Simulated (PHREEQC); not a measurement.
Part of a PHREEQC output (ion-association model, phreeqc.dat) (species under 1e-09 mol/kgw left out):

```
Initial solution 1.

-----------------------------Solution composition------------------------------

	Elements           Molality       Moles

	Br                4.200e-02   4.200e-02
	Cl                1.180e-04   1.180e-04
	K                 4.200e-02   4.200e-02
	Na                9.000e-03   9.000e-03
	S(6)              4.500e-03   4.500e-03
	Sr                5.900e-05   5.900e-05

----------------------------Description of solution----------------------------

                                       pH  =   7.022      Charge balance
                                       pe  =   4.000
    Specific Conductance (µS/cm,  25°C)  = 6276
                        Density (g/cm³)  =   1.00119
                               Volume (L)  =   1.00445
                        Activity of water  =   0.998
                 Ionic strength (mol/kgw)  =   5.448e-02
                       Mass of water (kg)  =   1.000e+00
                 Total alkalinity (eq/kg)  =  -1.546e-18
                       Temperature (°C)  =  25.00
                  Electrical balance (eq)  =  -1.706e-14
 Percent error, 100*(Cat-|An|)/(Cat+|An|)  =  -0.00
                               Iterations  =   4
                                  Total H  = 1.110124e+02
                                  Total O  = 5.552422e+01

----------------------------Distribution of species----------------------------

                                               Log       Log       Log    mole V
   Species          Molality    Activity  Molality  Activity     Gamma  cm³/mol

   OH-             1.318e-07   1.062e-07    -6.880    -6.974    -0.094     -3.86
   H+              1.119e-07   9.514e-08    -6.951    -7.022    -0.070      0.00
   H2O             5.551e+01   9.983e-01     1.744    -0.001     0.000     18.07
Br            4.200e-02
   Br-             4.200e-02   3.361e-02    -1.377    -1.474    -0.097     24.74
Cl            1.180e-04
   Cl-             1.180e-04   9.543e-05    -3.928    -4.020    -0.092     18.26
K             4.200e-02
   K+              4.150e-02   3.349e-02    -1.382    -1.475    -0.093      9.18
   KSO4-           5.032e-04   4.145e-04    -3.298    -3.382    -0.084     34.30
Na            9.000e-03
   Na+             8.922e-03   7.315e-03    -2.050    -2.136    -0.086     -1.20
   NaSO4-          7.839e-05   6.457e-05    -4.106    -4.190    -0.084     15.54
S(6)          4.500e-03
   SO4-2           3.910e-03   1.761e-03    -2.408    -2.754    -0.346     15.27
   KSO4-           5.032e-04   4.145e-04    -3.298    -3.382    -0.084     34.30
   NaSO4-          7.839e-05   6.457e-05    -4.106    -4.190    -0.084     15.54
   SrSO4           8.034e-06   8.135e-06    -5.095    -5.090     0.005     24.24
   HSO4-           1.996e-08   1.629e-08    -7.700    -7.788    -0.088     40.46
Sr            5.900e-05
   Sr+2            5.097e-05   2.369e-05    -4.293    -4.625    -0.333    -17.27
   SrSO4           8.034e-06   8.135e-06    -5.095    -5.090     0.005     24.24

------------------------------Saturation indices-------------------------------

  Phase               SI** log IAP   log K(298 K,   1 atm)

  Celestite        -0.72     -7.38   -6.66  SrSO4
  H2(g)           -22.09    -25.19   -3.10  H2
  H2O(g)           -1.50     -0.00    1.50  H2O
  Halite           -7.73     -6.16    1.57  NaCl
  O2(g)           -39.10    -41.99   -2.89  O2
  Sylvite          -6.40     -5.50    0.90  KCl

**For a gas, SI = log10(fugacity). Fugacity = pressure * phi / 1 atm.
  For ideal gases, phi = 1.
```

**Question.** What share of the S does its main species hold, and what mean charge does dissolved S carry?

**Answer.** SO4-2 holds 87 % of the S; over all its species the charge per S is -1.87.

No solid was allowed to form. Species that the database lacks are ignored. Rows of some solids may be left out of the saturation table. The pe isn't typed and stays at its default of 4, so the indices of metals, sulfur and redox gases mean little.
